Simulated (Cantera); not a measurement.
Input: 1 mol Si, 1.8 mol HBr, 0.67 mol N₂, held at 4.30 mbar.

Equilibrium computed with Cantera from the NASA thermochemical tables; the gas is ideal and each condensed phase is pure. Candidate condensed phases: Br₂, Si, Si₃N₄; 28 gas species. N₂ is the only nitrogen source here; it is nearly inert below about 1500 K, so the nitride shown seldom forms there in practice. Rates play no part.

Question: What share of the Si ends up in condensed phases as a function of T (K), at 950, 1000, 1050, 1100, 1150, 1200, 1250, 1300, 1350, 1400, 1450, 1500, 1550?

Answer: 
| T (K) | Si condensed (%) | as |
|---|---|---|
| 950 | 82.6 | Si₃N₄(s) |
| 1000 | 82.7 | Si₃N₄(s) |
| 1050 | 82.8 | Si₃N₄(s) |
| 1100 | 82.9 | Si₃N₄(s) |
| 1150 | 82.8 | Si₃N₄(s) |
| 1200 | 82.4 | Si₃N₄(s) |
| 1250 | 81.1 | Si₃N₄(s) |
| 1300 | 78.2 | Si₃N₄(s) |
| 1350 | 73.1 | Si₃N₄(s) |
| 1400 | 66.1 | Si₃N₄(s) |
| 1450 | 58.5 | Si₃N₄(s) |
| 1500 | 51.3 | Si₃N₄(s) |
| 1550 | 44.8 | Si₃N₄(s) |
